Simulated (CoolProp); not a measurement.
The fluid at 298.15 K and 1.07 MPa flows at 5 m/s in a round tube of 6 mm bore and 15 µm roughness, fully developed (64/Re and Nu = 3.66 if laminar; Colebrook and Gnielinski if turbulent). The same conditions are run with several fluids, on thermodynamics alone (safety and materials aside).

Values from CoolProp's reference Helmholtz-energy equation of state of each fluid (toluene: Lemmon 2006; R141b: Lemmon 2006; methanol: de Reuck 1993; R152A: Outcalt 1996; n-dodecane: Lemmon 2004).

```
fluid       Reynolds number  Darcy friction factor  pressure drop (Pa/m)  heat-transfer coefficient (W/(m² K))  mass flow (kg/h)
----------  ---------------  ---------------------  --------------------  ------------------------------------  ----------------
toluene               46500                 0.0278                 49900                                  8160               439
R141b                 90000                 0.0265                 68200                                  9460               629
methanol              43200                 0.0280                 45900                                   [?]               401
R152A                166000                 0.0258                 48400                                 14900               459
n-dodecane            16300                 0.0316                   [?]                                  4670               [?]
```

Task: Fill in the missing entries.

Result: 
- methanol, heat-transfer coefficient (W/(m² K)): 11500
- n-dodecane, pressure drop (Pa/m): 49200
- n-dodecane, mass flow (kg/h): 380

Transport values come from each fluid's own correlations; those of R141b, R152A are estimates that may be off by 10 % or more.
